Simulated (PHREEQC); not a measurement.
Part of a PHREEQC output (ion-association model, phreeqc.dat) (species under 1e-09 mol/kgw left out):

```
Initial solution 1.

-----------------------------Solution composition------------------------------

	Elements           Molality       Moles

	F                 1.550e-03   1.550e-03
	Na                2.500e-04   2.500e-04
	S(6)              2.600e-02   2.600e-02
	Si                4.900e-07   4.900e-07

----------------------------Description of solution----------------------------

                                       pH  =   1.517      Charge balance
                                       pe  =   4.000
    Specific Conductance (µS/cm,  25°C)  = 12756
                        Density (g/cm³)  =   0.99880
                               Volume (L)  =   1.00379
                        Activity of water  =   0.999
                 Ionic strength (mol/kgw)  =   4.532e-02
                       Mass of water (kg)  =   1.000e+00
                 Total alkalinity (eq/kg)  =  -5.330e-02
                       Temperature (°C)  =  25.00
                  Electrical balance (eq)  =  -2.001e-17
 Percent error, 100*(Cat-|An|)/(Cat+|An|)  =  -0.00
                               Iterations  =  12
                                  Total H  = 1.110657e+02
                                  Total O  = 5.561022e+01

----------------------------Distribution of species----------------------------

                                               Log       Log       Log    mole V
   Species          Molality    Activity  Molality  Activity     Gamma  cm³/mol

   H+              3.544e-02   3.040e-02    -1.451    -1.517    -0.067      0.00
   H2O             5.551e+01   9.989e-01     1.744    -0.000     0.000     18.07
F             1.550e-03
   HF              1.509e-03   1.524e-03    -2.821    -2.817     0.005     12.50
   F-              4.088e-05   3.344e-05    -4.388    -4.476    -0.087     -1.14
   HF2-            2.366e-07   1.956e-07    -6.626    -6.709    -0.083     22.23
   NaF             3.865e-09   3.905e-09    -8.413    -8.408     0.005      7.26
   SiF6-2          1.878e-09   8.952e-10    -8.726    -9.048    -0.322     43.26
Na            2.500e-04
   Na+             2.444e-04   2.029e-04    -3.612    -3.693    -0.081     -1.23
   NaSO4-          5.580e-06   4.654e-06    -5.253    -5.332    -0.079     15.35
   NaF             3.865e-09   3.905e-09    -8.413    -8.408     0.005      7.26
S(6)          2.600e-02
   HSO4-           1.635e-02   1.352e-02    -1.786    -1.869    -0.083     40.44
   SO4-2           9.640e-03   4.576e-03    -2.016    -2.340    -0.324     15.20
   NaSO4-          5.580e-06   4.654e-06    -5.253    -5.332    -0.079     15.35
Si            4.900e-07
   H4SiO4          4.881e-07   4.932e-07    -6.311    -6.307     0.005     52.08
   SiF6-2          1.878e-09   8.952e-10    -8.726    -9.048    -0.322     43.26

------------------------------Saturation indices-------------------------------

  Phase               SI** log IAP   log K(298 K,   1 atm)

  Chalcedony       -2.75     -6.31   -3.55  SiO2
  H2(g)           -11.08    -14.18   -3.10  H2
  H2O(g)           -1.50     -0.00    1.50  H2O
  O2(g)           -61.12    -64.01   -2.89  O2
  Quartz           -2.33     -6.31   -3.98  SiO2
  SiO2(a)          -3.59     -6.31   -2.71  SiO2

**For a gas, SI = log10(fugacity). Fugacity = pressure * phi / 1 atm.
  For ideal gases, phi = 1.
```

Q: What share of the F does its main species hold, and what mean charge does dissolved F carry?

A: HF holds 97 % of the F; over all its species the charge per F is -0.03.

Precipitation was switched off in this run. Species that the database lacks are ignored. SiF6-2 is the database's only silicon fluoride. Rows of some solids may be left out of the saturation table. The pe isn't typed and stays at its default of 4, so the indices of metals, sulfur and redox gases mean little.
